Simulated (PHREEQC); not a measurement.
Part of a PHREEQC output (ion-association model, wateq4f.dat) (species under 1e-09 mol/kgw left out):

```
Initial solution 1.

-----------------------------Solution composition------------------------------

	Elements           Molality       Moles

	Cs                8.200e-05   8.200e-05
	F                 1.688e-02   1.688e-02
	Na                5.600e-03   5.600e-03
	Si                2.800e-03   2.800e-03

----------------------------Description of solution----------------------------

                                       pH  =   3.227      Charge balance
                                       pe  =   4.000
                        Activity of water  =   1.000
                 Ionic strength (mol/kgw)  =   8.605e-03
                       Mass of water (kg)  =   1.000e+00
                 Total alkalinity (eq/kg)  =  -1.120e-02
                       Temperature (°C)  =  25.00
                  Electrical balance (eq)  =  -3.056e-13
 Percent error, 100*(Cat-|An|)/(Cat+|An|)  =  -0.00
                               Iterations  =   7
                                  Total H  = 1.110166e+02
                                  Total O  = 5.550829e+01

----------------------------Distribution of species----------------------------

                                               Log       Log       Log    mole V
   Species          Molality    Activity  Molality  Activity     Gamma  cm³/mol

   H+              6.462e-04   5.932e-04    -3.190    -3.227    -0.037      0.00
   H2O             5.551e+01   9.998e-01     1.744    -0.000     0.000     18.07
Cs            8.200e-05
   Cs+             8.200e-05   7.445e-05    -4.086    -4.128    -0.042     (0)
F             1.688e-02
   SiF6-2          2.281e-03   1.563e-03    -2.642    -2.806    -0.164     (0)
   F-              1.752e-03   1.588e-03    -2.756    -2.799    -0.043     (0)
   HF              1.410e-03   1.413e-03    -2.851    -2.850     0.001     (0)
   HF2-            9.496e-06   8.605e-06    -5.022    -5.065    -0.043     (0)
   H2F2            5.190e-06   5.200e-06    -5.285    -5.284     0.001     (0)
   NaF             4.637e-06   4.646e-06    -5.334    -5.333     0.001     (0)
Na            5.600e-03
   Na+             5.595e-03   5.085e-03    -2.252    -2.294    -0.042     (0)
   NaF             4.637e-06   4.646e-06    -5.334    -5.333     0.001     (0)
Si            2.800e-03
   SiF6-2          2.281e-03   1.563e-03    -2.642    -2.806    -0.164     (0)
   H4SiO4          5.190e-04   5.200e-04    -3.285    -3.284     0.001     (0)

------------------------------Saturation indices-------------------------------

  Phase               SI** log IAP   log K(298 K,   1 atm)

  Chalcedony        0.27     -3.28   -3.55  SiO2
  Cristobalite      0.30     -3.28   -3.59  SiO2
  H2(g)           -14.45    -17.60   -3.15  H2
  H2O(g)           -1.51     -0.00    1.51  H2O
  O2(g)           -54.28    -57.17   -2.89  O2
  Quartz            0.70     -3.28   -3.98  SiO2
  Silicagel        -0.27     -3.28   -3.02  SiO2
  SiO2(a)          -0.57     -3.28   -2.71  SiO2

**For a gas, SI = log10(fugacity). Fugacity = pressure * phi / 1 atm.
  For ideal gases, phi = 1.
```

Problem. What share of the Si does its main species hold, and what mean charge does dissolved Si carry?

Solution. SiF6-2 holds 81 % of the Si; over all its species the charge per Si is -1.63.

No solid was allowed to form. The solution is supersaturated, for example in Quartz (slow to form), Chalcedony (slow to form), so a real one may precipitate; this is no full list. Complexes and solids missing from the database can't appear. SiF6-2 is the database's only silicon fluoride. Rows of some solids may be left out of the saturation table. The pe isn't typed and stays at its default of 4, so the indices of metals, sulfur and redox gases mean little.
